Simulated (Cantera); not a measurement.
A Cantera script and its output.

```python
import numpy as np
import cantera as ct

gas = ct.Solution("gri30.yaml")


def delay(T, t_max=10):
    gas.TPX = T, 2600000, {'CH4': 1, 'O2': 2.13, 'N2': 8}
    reactor = ct.IdealGasReactor(gas, clone=False)
    net = ct.ReactorNet([reactor])
    net.rtol, net.atol = 1e-8, 1e-16
    while net.time < t_max:
        t_old, T_old = net.time, reactor.T
        net.step()
        if reactor.T > T + 400:  # ignition: a rise of 400 K
            return t_old + (T + 400 - T_old) / (reactor.T - T_old) * (net.time - t_old)
    return np.nan


taus = []
for T in [1150, 1225, 1300, 1375, 1450]:
    taus.append(delay(T))
    print(f"T0 = {T:6g} K   tau = {taus[-1]:.4e} s")

# d ln(tau) / d ln(k), from doubling and halving each rate constant
T, sens = 1300, []
for i in range(gas.n_reactions):
    gas.set_multiplier(2.0, i)
    up = delay(T)
    gas.set_multiplier(0.5, i)
    down = delay(T)
    gas.set_multiplier(1.0, i)
    sens.append((np.log(up / down) / np.log(4.0), gas.reaction(i).equation))
sens.sort(key=lambda x: -abs(x[0]))
print(f"sensitivities at {T} K")
for s, eq in sens[:10]:
    print(f"{s:8.3f}  {eq}")
```

Result:

```
T0 =   1150 K   tau = 2.8608e-03 s
T0 =   1225 K   tau = 1.1251e-03 s
T0 =   1300 K   tau = 4.8715e-04 s
T0 =   1375 K   tau = 2.2609e-04 s
T0 =   1450 K   tau = 1.1076e-04 s
sensitivities at 1300 K
   0.545  2 CH3 (+M) <=> C2H6 (+M)
  -0.449  CH3 + HO2 <=> CH3O + OH
  -0.353  CH3 + O2 <=> CH3O + O
  -0.304  CH2O + O2 <=> HCO + HO2
  -0.251  CH3 + O2 <=> CH2O + OH
   0.209  CH4 + H <=> CH3 + H2
   0.158  2 HO2 <=> H2O2 + O2
  -0.128  CH2O + CH3 <=> CH4 + HCO
  -0.120  H + O2 <=> O + OH
   0.109  CH4 + OH <=> CH3 + H2O
```

Detailed kinetics in Cantera: GRI-Mech 3.0 (53 species, 325 reactions). The pressure lies above the range GRI-Mech 3.0 was tuned for (to about 10 atm).
